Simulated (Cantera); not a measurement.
What does this Cantera script print?

```python
import numpy as np
import cantera as ct

gas_names = [...]  # 123 gases of nasa_gas.yaml made of C, H, O, Si
cond_names = """
    C(gr) C6H6(L) C7H8(L) C8H18(L),n-octa H2O(s) H2O(L) Si(cr) Si(L) SiC(b) SiO2(Lqz) SiO2(hqz) SiO2(L)
""".split()


# ... load() reads the species with a 1 bar reference pressure and builds the phases ...
atoms = {
    'Si': {'Si': 1},
    'H2O': {'H': 2, 'O': 1},
    'CO': {'C': 1, 'O': 1},
}
top_T = {'C(gr)': 4500, 'SiC(b)': 3050}  # K; cautious upper limits of use, not melting points


# ... equilibrate(T, P, feed) seeds the gas with the atoms and calls Mixture.equilibrate('TP', solver="vcs", rtol=1e-11, max_steps=5000) ...
results = []
feed = {'Si': 1, 'H2O': 0.039, 'CO': 7.5}  # mol
for P in [10, 82, 670, 5500, 45000, 370000, 3000000]:
    for T in [975, 1025, 1075, 1125, 1175, 1225, 1275, 1325, 1375, 1425, 1475, 1525, 1575, 1625]:
        mix = equilibrate(T, P, feed)
        results.append((T, P, feed, dict(zip(mix.species_names, mix.species_moles))))

for T, P, feed, n in results:
    print(f"{T:7g} {P:10.4g}  " + (" + ".join(c for c in cond_names if n.get(c, 0) > 1e-12) or "gas only"))
```

Output:

```
    975         10  C(gr) + SiO2(hqz)
   1025         10  C(gr) + SiO2(hqz)
   1075         10  C(gr) + SiO2(hqz)
   1125         10  C(gr) + SiO2(hqz)
   1175         10  C(gr) + SiO2(hqz)
   1225         10  SiC(b) + SiO2(hqz)
   1275         10  SiC(b) + SiO2(hqz)
   1325         10  SiC(b) + SiO2(hqz)
   1375         10  SiC(b)
   1425         10  SiC(b)
   1475         10  SiC(b)
   1525         10  SiC(b)
   1575         10  SiC(b)
   1625         10  SiC(b)
    975         82  C(gr) + SiO2(hqz)
   1025         82  C(gr) + SiO2(hqz)
   1075         82  C(gr) + SiO2(hqz)
   1125         82  C(gr) + SiO2(hqz)
   1175         82  C(gr) + SiO2(hqz)
   1225         82  C(gr) + SiO2(hqz)
   1275         82  C(gr) + SiO2(hqz)
   1325         82  SiC(b) + SiO2(hqz)
   1375         82  SiC(b) + SiO2(hqz)
   1425         82  SiC(b) + SiO2(hqz)
   1475         82  SiC(b)
   1525         82  SiC(b)
   1575         82  SiC(b)
   1625         82  SiC(b)
    975        670  C(gr) + SiO2(hqz)
   1025        670  C(gr) + SiO2(hqz)
   1075        670  C(gr) + SiO2(hqz)
   1125        670  C(gr) + SiO2(hqz)
   1175        670  C(gr) + SiO2(hqz)
   1225        670  C(gr) + SiO2(hqz)
   1275        670  C(gr) + SiO2(hqz)
   1325        670  C(gr) + SiO2(hqz)
   1375        670  C(gr) + SiO2(hqz)
   1425        670  C(gr) + SiO2(hqz)
   1475        670  SiC(b) + SiO2(hqz)
   1525        670  SiC(b) + SiO2(hqz)
   1575        670  SiC(b) + SiO2(hqz)
   1625        670  SiC(b)
    975       5500  C(gr) + SiO2(hqz)
   1025       5500  C(gr) + SiO2(hqz)
   1075       5500  C(gr) + SiO2(hqz)
   1125       5500  C(gr) + SiO2(hqz)
   1175       5500  C(gr) + SiO2(hqz)
   1225       5500  C(gr) + SiO2(hqz)
   1275       5500  C(gr) + SiO2(hqz)
   1325       5500  C(gr) + SiO2(hqz)
   1375       5500  C(gr) + SiO2(hqz)
   1425       5500  C(gr) + SiO2(hqz)
   1475       5500  C(gr) + SiO2(hqz)
   1525       5500  C(gr) + SiO2(hqz)
   1575       5500  SiC(b) + SiO2(hqz)
   1625       5500  SiC(b) + SiO2(hqz)
    975    4.5e+04  C(gr) + SiO2(hqz)
   1025    4.5e+04  C(gr) + SiO2(hqz)
   1075    4.5e+04  C(gr) + SiO2(hqz)
   1125    4.5e+04  C(gr) + SiO2(hqz)
   1175    4.5e+04  C(gr) + SiO2(hqz)
   1225    4.5e+04  C(gr) + SiO2(hqz)
   1275    4.5e+04  C(gr) + SiO2(hqz)
   1325    4.5e+04  C(gr) + SiO2(hqz)
   1375    4.5e+04  C(gr) + SiO2(hqz)
   1425    4.5e+04  C(gr) + SiO2(hqz)
   1475    4.5e+04  C(gr) + SiO2(hqz)
   1525    4.5e+04  C(gr) + SiO2(hqz)
   1575    4.5e+04  C(gr) + SiO2(hqz)
   1625    4.5e+04  C(gr) + SiO2(hqz)
    975    3.7e+05  C(gr) + SiO2(hqz)
   1025    3.7e+05  C(gr) + SiO2(hqz)
   1075    3.7e+05  C(gr) + SiO2(hqz)
   1125    3.7e+05  C(gr) + SiO2(hqz)
   1175    3.7e+05  C(gr) + SiO2(hqz)
   1225    3.7e+05  C(gr) + SiO2(hqz)
   1275    3.7e+05  C(gr) + SiO2(hqz)
   1325    3.7e+05  C(gr) + SiO2(hqz)
   1375    3.7e+05  C(gr) + SiO2(hqz)
   1425    3.7e+05  C(gr) + SiO2(hqz)
   1475    3.7e+05  C(gr) + SiO2(hqz)
   1525    3.7e+05  C(gr) + SiO2(hqz)
   1575    3.7e+05  C(gr) + SiO2(hqz)
   1625    3.7e+05  C(gr) + SiO2(hqz)
    975      3e+06  C(gr) + SiO2(hqz)
   1025      3e+06  C(gr) + SiO2(hqz)
   1075      3e+06  C(gr) + SiO2(hqz)
   1125      3e+06  C(gr) + SiO2(hqz)
   1175      3e+06  C(gr) + SiO2(hqz)
   1225      3e+06  C(gr) + SiO2(hqz)
   1275      3e+06  C(gr) + SiO2(hqz)
   1325      3e+06  C(gr) + SiO2(hqz)
   1375      3e+06  C(gr) + SiO2(hqz)
   1425      3e+06  C(gr) + SiO2(hqz)
   1475      3e+06  C(gr) + SiO2(hqz)
   1525      3e+06  C(gr) + SiO2(hqz)
   1575      3e+06  C(gr) + SiO2(hqz)
   1625      3e+06  C(gr) + SiO2(hqz)
```

Method: chemical equilibrium by Gibbs-energy minimisation in Cantera with the NASA 1993 tables (ideal gas, pure condensed phases). Mutual solubility and eutectic melting of coexisting phases are not modelled. The tables hold silica as quartz up to 1696 K and as liquid above; real silica turns to tridymite and cristobalite and melts near 1996 K. Gases not in the tables: Si(OH)4.
